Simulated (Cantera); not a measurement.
An isothermal, constant-pressure homogeneous reactor starts with C2H4 : O2 : N2 = 0.0042 : 0.014 : 1 (molar parts), equivalence ratio 0.90, at 1523 K and 1.01 bar.

Model: GRI-Mech 3.0 (53 species, 325 reactions), integrated in Cantera. GRI-Mech 3.0 was tuned for natural gas; its chemistry of ethylene as a main component is partial and can be far from experiment.

One state of this run: x C2H4 = <1e-12; x O2 = 0.00137; x H = 1.75e-8; x CH4 = <1e-12; x H2O2 = 7.27e-11. x: mole fraction; the columns are a selection and need not sum to one.

Problem. Which value of t (s) does it belong to?
A) 0.0317
B) 67.0
C) 0.0948
D) 0.0106

Solution. B, 67.0
